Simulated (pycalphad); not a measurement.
CALPHAD calculation (pycalphad, COST 507 light-alloy database (1999)), 1 atm. No gas phase is included, though pure Al would boil below 3050 K. The database dates from 1999; later assessments differ in places, in temperatures and in the compounds included.

Question: How does the equilibrium phase assembly of Al-7.3Si-22.3C (at.%) change on cooling from 3050 K to 500 K?

Answer: 
```csv
T (K),phases above,phases below
2548.5,liquid,graphite + liquid
2393.0,graphite + liquid,AL4C3 + graphite + liquid
2387.0,AL4C3 + graphite + liquid,AL4C3 + liquid
1802.6,AL4C3 + liquid,AL4C3 + AL8SIC7 + liquid
1482.0,AL4C3 + AL8SIC7 + liquid,AL8SIC7 + liquid
878.0,AL8SIC7 + liquid,AL8SIC7 + fcc + liquid
877.7,AL8SIC7 + fcc + liquid,AL4SIC4 + fcc + liquid
850.1,AL4SIC4 + fcc + liquid,AL4SIC4 + diamond (Si) + fcc
698 ± 1,AL4SIC4 + diamond (Si) + fcc,AL8SIC7 + diamond (Si) + fcc
```
Changes were sought between steps of 50 K, so a narrower field can be missed.

Database names, with the compositions (at.%) that they take in these runs: AL4C3: Al 56 C 43 Si 0; AL8SIC7: Al 50 C 44 Si 6; AL4SIC4: Al 44 C 44 Si 11.
